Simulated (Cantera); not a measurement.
Predominance diagram of Mg at 1150 K against the partial pressures of O2 and Br2 (log10, bar). Cantera with NASA thermochemical tables; ideal gases at 1 bar, condensed phases pure. Candidates: Mg(l), MgBr2(l), MgO(s). Only these pure phases compete in this equilibrium. Not in the tables: oxide halides.

```
log p(Br2) \ log p(O2)
        columns: -21, -19.8, -18.5, -17.3, -16.1, -14.8, -13.6, -12.4, -11.1, -9.9, -8.6, -7.4, -6.2, -4.9, -3.7, -2.5, -1.2, 0
      0  A A A A A A A A A A A B B B B B B B
   -1.1  A A A A A A A A A B B B B B B B B B
   -2.2  A A A A A A A B B B B B B B B B B B
   -3.2  A A A A A A B B B B B B B B B B B B
   -4.3  A A A A B B B B B B B B B B B B B B
   -5.4  A A B B B B B B B B B B B B B B B B
   -6.5  B B B B B B B B B B B B B B B B B B
   -7.6  B B B B B B B B B B B B B B B B B B
   -8.7  B B B B B B B B B B B B B B B B B B
   -9.8  B B B B B B B B B B B B B B B B B B
  -10.8  B B B B B B B B B B B B B B B B B B
  -11.9  B B B B B B B B B B B B B B B B B B
    -13  B B B B B B B B B B B B B B B B B B
```

A: MgBr2(l); B: MgO(s).
